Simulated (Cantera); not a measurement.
A perfectly stirred reactor is fed with 10.1 % C₂H₄, 18.9 % O₂, 71.0 % N₂, equivalence ratio 1.6, at 750 Torr; it is adiabatic with a 600 K inlet, and is followed from long to short residence time, starting on the burning branch (τ in s: 0.19, 0.076, 0.03, 0.012, 0.0049, 0.0019, 0.00078, 0.00031, 0.00012, 4.9e-05, 2e-05, 7.9e-06, 3.2e-06).

Computed with Cantera and GRI-Mech 3.0 (53 species, 325 reactions). GRI-Mech 3.0 was tuned for natural gas; its chemistry of ethylene as a main component is partial and can be far from experiment.

**Question.** Predict: blow-out, bracketed by the residence times tried; x(C₂H₄) at τ = 0.190 s; x(O₂) at τ = 0.190 s; x(NO₂) at τ = 0.190 s; x(H) at τ = 0.190 s; x(O) at τ = 0.190 s; x(C₂H₄) at τ = 0.780 ms; x(O₂) at τ = 0.780 ms; x(NO₂) at τ = 0.780 ms; x(H) at τ = 0.780 ms; x(O) at τ = 0.780 ms.

**Answer.** 
```
Item                                                                          Result
------------------------------------------------  ----------------------------------
blow-out, bracketed by the residence times tried  burning at 49.0 µs, out at 20.0 µs
x(C₂H₄) at τ = 0.190 s                                                       7.47e-7
x(O₂) at τ = 0.190 s                                                         4.49e-5
x(NO₂) at τ = 0.190 s                                                        3.18e-9
x(H) at τ = 0.190 s                                                          0.00368
x(O) at τ = 0.190 s                                                          4.34e-5
x(C₂H₄) at τ = 0.780 ms                                                      7.27e-5
x(O₂) at τ = 0.780 ms                                                        0.00132
x(NO₂) at τ = 0.780 ms                                                       5.75e-9
x(H) at τ = 0.780 ms                                                          0.0110
x(O) at τ = 0.780 ms                                                        0.000397
```
